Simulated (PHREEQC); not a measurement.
Part of a PHREEQC output (ion-association model, phreeqc.dat) (species under 1e-09 mol/kgw left out):

```
Initial solution 1.

-----------------------------Solution composition------------------------------

	Elements           Molality       Moles

	Cl                5.000e-04   5.000e-04
	F                 6.960e-02   6.960e-02
	N(-3)             5.300e-02   5.300e-02
	Si                1.900e-03   1.900e-03

----------------------------Description of solution----------------------------

                                       pH  =   3.777      Charge balance
                                       pe  =   4.000
    Specific Conductance (µS/cm,  15°C)  = 4518
                        Density (g/cm³)  =   1.00037
                               Volume (L)  =   1.00199
                        Activity of water  =   0.998
                 Ionic strength (mol/kgw)  =   5.510e-02
                       Mass of water (kg)  =   1.000e+00
                 Total alkalinity (eq/kg)  =  -1.710e-02
                       Temperature (°C)  =  15.00
                  Electrical balance (eq)  =  -2.094e-11
 Percent error, 100*(Cat-|An|)/(Cat+|An|)  =  -0.00
                               Iterations  =  14
                                  Total H  = 1.112339e+02
                                  Total O  = 5.550622e+01

----------------------------Distribution of species----------------------------

                                               Log       Log       Log    mole V
   Species          Molality    Activity  Molality  Activity     Gamma  cm³/mol

   H+              1.963e-04   1.672e-04    -3.707    -3.777    -0.070      0.00
   H2O             5.551e+01   9.981e-01     1.744    -0.001     0.000     18.03
Cl            5.000e-04
   Cl-             5.000e-04   4.053e-04    -3.301    -3.392    -0.091     17.85
F             6.960e-02
   F-              4.757e-02   3.841e-02    -1.323    -1.416    -0.093     -1.33
   HF              7.975e-03   8.077e-03    -2.098    -2.093     0.006     11.97
   SiF6-2          1.900e-03   8.676e-04    -2.721    -3.062    -0.340     42.47
   HF2-            1.329e-03   1.088e-03    -2.876    -2.964    -0.087     21.66
N(-3)         5.300e-02
   NH4+            5.300e-02   4.222e-02    -1.276    -1.375    -0.099     17.72
   NH3             6.834e-08   6.921e-08    -7.165    -7.160     0.006     23.89
Si            1.900e-03
   SiF6-2          1.900e-03   8.676e-04    -2.721    -3.062    -0.340     42.47

------------------------------Saturation indices-------------------------------

  Phase               SI** log IAP   log K(288 K,   1 atm)

  Chalcedony       -6.39    -10.06   -3.67  SiO2
  H2(g)           -15.59    -18.66   -3.07  H2
  H2O(g)           -1.77     -0.00    1.77  H2O
  NH3(g)           -9.17     -7.16    2.01  NH3
  O2(g)           -55.59    -58.40   -2.81  O2
  Quartz           -5.92    -10.06   -4.13  SiO2
  SiO2(a)          -7.26    -10.06   -2.80  SiO2

**For a gas, SI = log10(fugacity). Fugacity = pressure * phi / 1 atm.
  For ideal gases, phi = 1.
```

Question: What share of the F does its main species hold, and what mean charge does dissolved F carry?

Answer: F- holds 68 % of the F; over all its species the charge per F is -0.76.

No solid was allowed to form. SiF6-2 is the database's only silicon fluoride. Rows of some solids may be left out of the saturation table. The pe isn't typed and stays at its default of 4, so the indices of metals, sulfur and redox gases mean little. The printed conductance leaves out ions that have no diffusion coefficient in the database. Solids whose constants lack an enthalpy keep their 25 °C log K in the table.
